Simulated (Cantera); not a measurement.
Mixture: 5.71 % C₂H₄, 14.3 % O₂, 80.0 % N₂, at 4.93 atm, adiabatic and at constant pressure. Ignition delay is the time to a rise of 400 K.

Detailed kinetics in Cantera: GRI-Mech 3.0 (53 species, 325 reactions). GRI-Mech 3.0 was tuned for natural gas; its chemistry of ethylene as a main component is partial and can be far from experiment.

### Question
Predict: delay at 1173 K; delay at 1323 K; delay at 1473 K; delay at 1623 K; delay at 1773 K; apparent activation energy between 1623 and 1773 K.

### Answer
| Quantity | Value |
|---|---|
| delay at 1173 K | 1.88 ms |
| delay at 1323 K | 55.1 µs |
| delay at 1473 K | 11.8 µs |
| delay at 1623 K | 5.76 µs |
| delay at 1773 K | 3.52 µs |
| apparent activation energy between 1623 and 1773 K | 78 kJ/mol |
